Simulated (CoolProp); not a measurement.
R1123 at 338.36 K and 1.38 MPa is throttled through a valve to 0.166 MPa with no heat exchange. Each further row changes one setting.

The numbers come from the reference Helmholtz-energy equation of state, Akasaka 2020 in CoolProp.

```json
[
 {"case": "as stated", "temperature change (K)": "___", "final density (kg/m³)": "5.09"},
 {"case": "outlet pressure 0.0498 MPa", "temperature change (K)": "___", "final density (kg/m³)": "___"},
 {"case": "outlet pressure 0.216 MPa", "temperature change (K)": "___", "final density (kg/m³)": "6.64"}
]
```

### Question
What belongs in the gaps?

### Answer

- as stated, temperature change (K): -12.3
- outlet pressure 0.0498 MPa, temperature change (K): -13.5
- outlet pressure 0.0498 MPa, final density (kg/m³): 1.52
- outlet pressure 0.216 MPa, temperature change (K): -11.8
